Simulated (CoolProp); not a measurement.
A single-stage vapour-compression cycle with the fluid: evaporating at 274.15 K (dew point), condensing at 339.15 K (bubble point), superheat 0 K, subcooling 8 K, compressor efficiency 0.6, no pressure losses. The same conditions are run with several fluids, on thermodynamics alone (safety and materials aside).

Values from CoolProp's reference Helmholtz-energy equation of state of each fluid (R11: Jacobsen 1992; R245ca: Zhou 2016; carbonyl sulfide: Lemmon 2006; R142b: Lemmon 2006; R1234ze(E): Thol 2016; R236EA: Rui 2013).

| fluid | cooling COP | pressure ratio | discharge temperature (K) | refrigerating effect (kJ/kg) | volumetric capacity (kJ/m³) |
|---|---|---|---|---|---|
| R11 | 2.14 | 8.77 | 387.6 | 139 | 358 |
| R245ca | 1.98 | 10.9 | 355.8 | 139 | 297 |
| carbonyl sulfide | … | 4.69 | 426.0 | … | 3740 |
| R142b | 1.97 | 6.73 | 368.1 | 141 | 989 |
| R1234ze(E) | … | 6.54 | 355.6 | 103 | 1250 |
| R236EA | … | 8.65 | … | 95.4 | 540 |

**Question.** Complete the blanks.

**Answer.** 
- carbonyl sulfide, cooling COP: 1.90
- carbonyl sulfide, refrigerating effect (kJ/kg): 190
- R1234ze(E), cooling COP: 1.78
- R236EA, cooling COP: 1.83
- R236EA, discharge temperature (K): 344.8
